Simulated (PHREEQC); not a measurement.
A solution holds 0.0011 mol/kgw ZnSO4, 0.0002 mol/kgw Na2SO4, 0.13 mol/kgw FeSO4 and 0.03 mol/kgw Fe2(SO4)3, at 75 °C. Closed to the air; pH follows from the charge balance.

Computed with PHREEQC (ion-association model, phreeqc.dat).

Question: Give the saturation index SI = log(IAP/K) of Goethite (FeOOH), Hematite (Fe2O3), Melanterite (FeSO4:7H2O), before anything precipitates. Which could form?

Answer: Goethite +6.25; Hematite +14.71; Melanterite -1.93. Supersaturated: Goethite, Hematite. (pH 2.70.)

At this temperature some constants are extrapolated from 25 °C, and those without enthalpy data are left unchanged.

A positive SI says that a solid can form, not how fast.
